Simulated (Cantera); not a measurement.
Standard-state values (1 bar) from the NASA 1993 polynomials, evaluated with Cantera. Values are per mole of reaction as written; species without (g) are pure solids or liquids, kept so even where they would boil at 1 bar.

3 CrN + NO2(g) → 3 Cr + 2 N2O(g), with ΔH° = 480.8 kJ and ΔS° = 158.8 J/K at 300 K.

Question: How far is the shortcut ΔG° ≈ ΔH°(300 K) − T·ΔS°(300 K) from the full temperature-dependent value at 423, 573, 723, 873, 1023, 1173, 1323, 1473, 1623, 1773 K?

Answer: 
```json
[
 {"T (K)": "423", "shortcut (kJ)": "413.6", "full (kJ)": "414.4", "difference (kJ)": "-0.8", "difference in log10 K": "0.10"},
 {"T (K)": "573", "shortcut (kJ)": "389.8", "full (kJ)": "392.8", "difference (kJ)": "-3.0", "difference in log10 K": "0.28"},
 {"T (K)": "723", "shortcut (kJ)": "366.0", "full (kJ)": "372.0", "difference (kJ)": "-6.0", "difference in log10 K": "0.43"},
 {"T (K)": "873", "shortcut (kJ)": "342.2", "full (kJ)": "351.5", "difference (kJ)": "-9.4", "difference in log10 K": "0.56"},
 {"T (K)": "1023", "shortcut (kJ)": "318.4", "full (kJ)": "331.4", "difference (kJ)": "-13.0", "difference in log10 K": "0.66"},
 {"T (K)": "1173", "shortcut (kJ)": "294.5", "full (kJ)": "311.3", "difference (kJ)": "-16.8", "difference in log10 K": "0.75"},
 {"T (K)": "1323", "shortcut (kJ)": "270.7", "full (kJ)": "291.3", "difference (kJ)": "-20.5", "difference in log10 K": "0.81"},
 {"T (K)": "1473", "shortcut (kJ)": "246.9", "full (kJ)": "271.1", "difference (kJ)": "-24.2", "difference in log10 K": "0.86"},
 {"T (K)": "1623", "shortcut (kJ)": "223.1", "full (kJ)": "250.7", "difference (kJ)": "-27.6", "difference in log10 K": "0.89"},
 {"T (K)": "1773", "shortcut (kJ)": "199.3", "full (kJ)": "229.9", "difference (kJ)": "-30.7", "difference in log10 K": "0.90"}
]
```
The shortcut ignores the heat-capacity change of the reaction.
